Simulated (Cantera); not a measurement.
Predominance diagram of Sr at 552 °C against the partial pressures of O2 and F2 (log10, bar). Source: NASA polynomial tables (part measured, part estimated), evaluated in Cantera. Candidates: Sr(s), SrF2(s), SrO(s). Only these pure phases compete in this equilibrium. Not in the tables: the peroxide, oxide halides.

```
log p(F2) \ log p(O2)
        columns: -43, -41, -38.9, -36.9, -34.8, -32.8, -30.7, -28.7, -26.6, -24.6, -22.5, -20.5, -18.4, -16.4, -14.3, -12.3, -10.2, -8.2, -6.1, -4.1, -2, 0
      0  A A A A A A A A A A A A A A A A A A A A A A
   -4.4  A A A A A A A A A A A A A A A A A A A A A A
   -8.8  A A A A A A A A A A A A A A A A A A A A A A
  -13.2  A A A A A A A A A A A A A A A A A A A A A A
  -17.6  A A A A A A A A A A A A A A A A A A A A A A
    -22  A A A A A A A A A A A A A A A A A A A A A A
  -26.4  A A A A A A A A A A A A A A A A A A A A A A
  -30.8  A A A A A A A A A A A A A A A A A A A A A A
  -35.2  A A A A A A A A A A A A A A A A A A A A A A
  -39.6  A A A A A A A A A A A A A A A A A A B B B B
    -44  A A A A A A A A A A A A A A B B B B B B B B
```

A: SrF2(s); B: SrO(s).
